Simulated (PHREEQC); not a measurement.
Make-up at 25 °C: 8.8 mmol/kgw ZnCl2, 0.069 mmol/kgw Na2SO4 and 0.17 mmol/kgw HCl. Closed to the air; pH follows from the charge balance.

Model: ion-association model, wateq4f.dat, run in PHREEQC.

Question: Give the saturation index SI = log(IAP/K) of Zincite(c) (ZnO), Goslarite (ZnSO4:7H2O), before anything precipitates. Which could form?

Answer: Zincite(c) -5.81; Goslarite -4.99. All of them are undersaturated. (pH 3.83.)
